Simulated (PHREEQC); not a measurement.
Make-up at 25 °C: 110 mmol/kgw Cu(NO3)2 and 10 mmol/kgw NaCl. Closed to the air; pH follows from the charge balance.

Model: ion-association model, wateq4f.dat, run in PHREEQC.

### Question
Give the saturation index SI = log(IAP/K) of Tenorite (CuO), Cu2(OH)3NO3 (Cu2(OH)3NO3), Halite (NaCl), Cu(OH)2 (Cu(OH)2), Atacamite (Cu2(OH)3Cl), before anything precipitates. Which could form?

### Answer
Tenorite -0.73; Cu2(OH)3NO3 -0.51; Halite -5.93; Cu(OH)2 -1.75; Atacamite +0.03. Supersaturated: Atacamite. (pH 4.21.)

A positive SI says that a solid can form, not how fast.
